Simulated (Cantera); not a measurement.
**Reactions in the system H-N-O-Zr**

Standard-state values (1 bar) from the NASA 1993 polynomials, evaluated with Cantera. Values are per mole of reaction as written; species without (g) are pure solids or liquids, kept so even where they would boil at 1 bar.

7 ZrO₂(g) + 4 NH₃(g) → 6 H₂O(g) + 7 Zr + 4 NO₂(g)

```csv
T (K),ΔH° (kJ),ΔS° (J/K),ΔG° (kJ),log10 K,condensed phases
300,873.0,-321.2,969.4,-168.78,Zr(α)
350,875.9,-312.3,985.2,-147.03,Zr(α)
450,880.8,-299.9,1015.8,-117.90,Zr(α)
550,885.0,-291.5,1045.3,-99.27,Zr(α)
650,888.9,-284.9,1074.1,-86.31,Zr(α)
750,893.0,-279.0,1102.3,-76.77,Zr(α)
850,897.6,-273.3,1129.9,-69.44,Zr(α)
950,902.8,-267.6,1157.0,-63.61,Zr(α)
1050,908.7,-261.7,1183.4,-58.87,Zr(α)
1150,943.1,-231.2,1208.9,-54.91,Zr(β)
```
